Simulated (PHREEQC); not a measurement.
## Hard or scaling water

A solution holds 1.7 mmol/kgw BaCl2, 20 mmol/kgw NaF and 110 mmol/kgw KCl, at 55 °C. Closed to the air; pH follows from the charge balance.

Computed with PHREEQC (ion-association model, wateq4f.dat).

Problem. Give the saturation index SI = log(IAP/K) of BaF2 (BaF2), Halite (NaCl), before anything precipitates. Which could form?

Solution. BaF2 -1.25; Halite -4.55. All of them are undersaturated. (pH 7.32.)

Away from 25 °C the constants follow the database's enthalpies or fits; those with neither stay at their 25 °C values.
